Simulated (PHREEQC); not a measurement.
Consider water at 25 °C with 110 mmol/kgw NaH2PO4, 0.6 mmol/kgw H2SO4 and 130 mmol/kgw ZnSO4. Closed to the air; pH follows from the charge balance.

Equilibrium calculation in PHREEQC: ion-association model, wateq4f.dat.

Each row changes one thing in this solution. Precipitation was switched off in this run.

```csv
case,pH,ionic strength (mol/kgw),Zn+2 (mol/kgw),SO4-2 (mol/kgw),ZnSO4 (mol/kgw),Zn(SO4)2-2 (mol/kgw),SI of Goslarite (ZnSO4:7H2O),SI of Mirabilite (Na2SO4:10H2O)
as made,3.98,0.377,0.0694,0.0484,0.0450,0.0156,-1.74,-3.12
NaH2PO4 replaced by NaHS at the same molality,3.54,0.266,0.0292,0.0612,0.0312,0.0147,-1.91,-2.96
0.24 mol/kgw KI added,3.93,0.639,0.0818,0.0518,0.0371,___,-1.82,-3.23
temperature from 25 to 75 °C,4.16,0.370,0.0682,0.0491,0.0493,0.0125,-2.19,___
0.0016 mol/kgw CO2 added,3.97,0.377,0.0694,0.0484,0.0450,0.0156,-1.74,-3.12
```

Problem. Some entries are withheld; supply them.

Solution. 
- 0.24 mol/kgw KI added, Zn(SO4)2-2 (mol/kgw): 0.0110
- temperature from 25 to 75 °C, SI of Mirabilite (Na2SO4:10H2O): -5.21

Some of these states are supersaturated (in Zn3(PO4)2:4w, ZnS(a), Sphalerite (slow to form), for instance). H3PO4, which wateq4f.dat lacks, is added to it with the constant of phreeqc.dat. At this temperature some constants are extrapolated from 25 °C, and those without enthalpy data are left unchanged. The database has no phosphate complexes of Zn. The polysulfide entries of wateq4f.dat were taken out for this run.
